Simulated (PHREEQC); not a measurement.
PHREEQC input (Pitzer model, pitzer.dat):

```
SOLUTION 1
  temp 25
  units mol/kgw
  pH 7 charge
  S(6) 0.023
  Na 0.0293
END
```

Output (species under 1e-08 mol/kgw left out):

```
Initial solution 1.

-----------------------------Solution composition------------------------------

	Elements           Molality       Moles

	Na                2.930e-02   2.930e-02
	S(6)              2.300e-02   2.300e-02

----------------------------Description of solution----------------------------

                                       pH  =   2.094      Charge balance
                                       pe  =   4.000
    Specific Conductance (µS/cm,  25°C)  = 6624
                        Density (g/cm³)  =   0.99945
                               Volume (L)  =   1.00345
                        Activity of water  =   0.999
                 Ionic strength (mol/kgw)  =   5.605e-02
                       Mass of water (kg)  =   1.000e+00
                 Total alkalinity (eq/kg)  =  -1.670e-02
                       Temperature (°C)  =  25.00
                  Electrical balance (eq)  =   9.747e-14
 Percent error, 100*(Cat-|An|)/(Cat+|An|)  =   0.00
                               Iterations  =  16
                         Gamma iterations  =   3
                      Osmotic coefficient  =   0.88264
                         Density of water  =   0.99704
                                  Total H  = 1.110291e+02
                                  Total O  = 5.559822e+01

----------------------------Distribution of species----------------------------

                                                    MacInnes  MacInnes
                                MacInnes       Log       Log       Log    mole V
   Species          Molality    Activity  Molality  Activity     Gamma  cm³/mol

   H+              1.023e-02   8.047e-03    -1.990    -2.094    -0.104      0.00
   H2O             5.551e+01   9.990e-01     1.744    -0.000     0.000     18.07
Na            2.930e-02
   Na+             2.930e-02   2.348e-02    -1.533    -1.629    -0.096     -1.19
S(6)          2.300e-02
   SO4-2           1.653e-02   6.868e-03    -1.782    -2.163    -0.381     15.42
   HSO4-           6.473e-03   5.265e-03    -2.189    -2.279    -0.090     40.47

------------------------------Saturation indices-------------------------------

  Phase               SI** log IAP   log K(298 K,   1 atm)

  H2O(g)           -1.50     -0.00    1.50  H2O
  Mirabilite       -4.19     -5.43   -1.24  Na2SO4:10H2O
  Thenardite       -5.12     -5.42   -0.30  Na2SO4

**For a gas, SI = log10(fugacity). Fugacity = pressure * phi / 1 atm.
  For ideal gases, phi = 1.
```

This is a speciation only: nothing precipitates in the calculation. Species that the database lacks are ignored. Rows of some solids may be left out of the saturation table. The pe isn't typed and stays at its default of 4, so the indices of metals, sulfur and redox gases mean little.
